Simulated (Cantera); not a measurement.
Input: 1 mol C2H6, 0.58 mol O2, 0.34 mol N2, at 1623 K and 19.0 bar.

These are equilibrium values from Cantera (NASA tables, ideal gas, pure condensed phases), not measurements of a reactor. Candidate condensed phases: C, C6H6, C7H8, C8H18, H2O; 136 gas species. Equilibrium is a limit: real reactors are often held back by kinetics, nucleation or transport.

Base state: H2 0.650, CO 0.259, N2 0.0763, CH4 0.0119, H2O 0.00242, HCN 0.000525, CO2 0.000310, NH3 0.000121 (mole fractions); condensed: C(graphite).

Problem. What changes in the equilibrium state with this change: pressure from 19.0 bar to 60.0 Pa?

Solution. 
```
species             before    after
----------------  --------  -------
H2                   0.650    0.664
CO                   0.259    0.257
N2                  0.0763   0.0752
CH4                 0.0119  3.93e-7
H2O                0.00242  7.77e-8
CO2               0.000310  9.72e-9
NH3               0.000121  3.92e-9
C2H4               2.55e-5    <1e-9
H                  1.28e-5  0.00230
C2H2 (acetylene)   2.26e-5  2.32e-5
C(graphite), mol     0.796    0.837
```
